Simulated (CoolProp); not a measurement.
A single-stage vapour-compression cycle with the fluid: evaporating at 246.15 K (dew point), condensing at 314.15 K (bubble point), superheat 0 K, subcooling 0 K, compressor efficiency 0.8, no pressure losses. The same conditions are run with several fluids, on thermodynamics alone (safety and materials aside).

Computed with CoolProp (reference Helmholtz-energy equation of state of each fluid (vinyl chloride: Thol 2022; ammonia: Gao 2020; R1234yf: Lemmon 2022; hydrogen chloride: Thol 2018; R1336mzz(E): Akasaka 2023; R1233zd(E): Akasaka 2022)).

```
fluid              cooling COP  pressure ratio  discharge temperature (K)  refrigerating effect (kJ/kg)  volumetric capacity (kJ/m³)
-----------------  -----------  --------------  -------------------------  ----------------------------  ---------------------------
vinyl chloride            2.28            10.8                      383.0                           263                          468
ammonia                   2.17            11.6                      466.9                           [?]                         1230
R1234yf                   1.81            9.26                      319.9                          88.9                          587
hydrogen chloride         1.62            5.63                      426.9                           [?]                          [?]
R1336mzz(E)               1.89            17.2                      314.1                          87.2                          136
R1233zd(E)                2.19            17.6                      333.0                           136                          [?]
```

Q: Fill in the missing entries.

A: 
- ammonia, refrigerating effect (kJ/kg): 1030
- hydrogen chloride, refrigerating effect (kJ/kg): 214
- hydrogen chloride, volumetric capacity (kJ/m³): 5330
- R1233zd(E), volumetric capacity (kJ/m³): 112

The compression ends wet for: R1336mzz(E).
